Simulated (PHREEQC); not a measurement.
PHREEQC input (ion-association model, phreeqc.dat):

```
SOLUTION 1
  temp 25
  units mol/kgw
  pH 7 charge
  Cl 0.196
  Cd 0.098
  C(4) 1 CO2(g) -3.4
END
```

Output (species under 1e-08 mol/kgw left out):

```
Initial solution 1.

-----------------------------Solution composition------------------------------

	Elements           Molality       Moles

	C(4)              1.508e-05   1.508e-05  Equilibrium with CO2(g)
	Cd                9.800e-02   9.800e-02
	Cl                1.960e-01   1.960e-01

----------------------------Description of solution----------------------------

                                       pH  =   5.307      Charge balance
                                       pe  =   4.000
    Specific Conductance (µS/cm,  25°C)  = 7680
                        Density (g/cm³)  =   1.01259
                               Volume (L)  =   1.00531
                        Activity of water  =   0.997
                 Ionic strength (mol/kgw)  =   1.203e-01
                       Mass of water (kg)  =   1.000e+00
                 Total alkalinity (eq/kg)  =   3.165e-12
                       Total CO2 (mol/kg)  =   1.508e-05
                       Temperature (°C)  =  25.00
                  Electrical balance (eq)  =   2.122e-10
 Percent error, 100*(Cat-|An|)/(Cat+|An|)  =   0.00
                               Iterations  =  17
                                  Total H  = 1.110124e+02
                                  Total O  = 5.550625e+01

----------------------------Distribution of species----------------------------

                                               Log       Log       Log    mole V
   Species          Molality    Activity  Molality  Activity     Gamma  cm³/mol

   H+              6.036e-06   4.936e-06    -5.219    -5.307    -0.087      0.00
   H2O             5.551e+01   9.966e-01     1.744    -0.001     0.000     18.07
C(4)          1.508e-05
   CO2             1.318e-05   1.355e-05    -4.880    -4.868     0.012     34.43
   HCO3-           1.565e-06   1.217e-06    -5.805    -5.915    -0.110     25.26
   CdHCO3+         3.364e-07   2.594e-07    -6.473    -6.586    -0.113     (0)
Cd            9.800e-02
   CdCl+           6.308e-02   4.863e-02    -1.200    -1.313    -0.113      6.93
   Cd+2            1.908e-02   6.742e-03    -1.719    -2.171    -0.452    -18.03
   CdCl2           1.490e-02   1.531e-02    -1.827    -1.815     0.012     23.14
   CdCl3-          9.466e-04   7.298e-04    -3.024    -3.137    -0.113     69.61
   CdOHCl          3.945e-06   4.056e-06    -5.404    -5.392     0.012     (0)
   CdHCO3+         3.364e-07   2.594e-07    -6.473    -6.586    -0.113     (0)
   CdOH+           1.468e-07   1.132e-07    -6.833    -6.946    -0.113     (0)
   Cd2OH+3         3.883e-08   3.738e-09    -7.411    -8.427    -1.016     (0)
Cl            1.960e-01
   Cl-             1.003e-01   7.554e-02    -0.999    -1.122    -0.123     18.37
   CdCl+           6.308e-02   4.863e-02    -1.200    -1.313    -0.113      6.93
   CdCl2           1.490e-02   1.531e-02    -1.827    -1.815     0.012     23.14
   CdCl3-          9.466e-04   7.298e-04    -3.024    -3.137    -0.113     69.61
   CdOHCl          3.945e-06   4.056e-06    -5.404    -5.392     0.012     (0)

------------------------------Saturation indices-------------------------------

  Phase               SI** log IAP   log K(298 K,   1 atm)

  Cd(OH)2          -5.21      8.44   13.65  Cd(OH)2
  CO2(g)           -3.40     -4.87   -1.47  CO2	 Pressure   0.0 atm, phi 1.000
  H2(g)           -18.66    -21.76   -3.10  H2
  H2O(g)           -1.50     -0.00    1.50  H2O
  O2(g)           -45.96    -48.86   -2.89  O2
  Otavite          -1.01    -13.11  -12.10  CdCO3

**For a gas, SI = log10(fugacity). Fugacity = pressure * phi / 1 atm.
  For ideal gases, phi = 1.
```

Precipitation was switched off in this run. Rows of some solids may be left out of the saturation table. The pe isn't typed and stays at its default of 4, so the indices of metals, sulfur and redox gases mean little. The printed conductance leaves out ions that have no diffusion coefficient in the database.
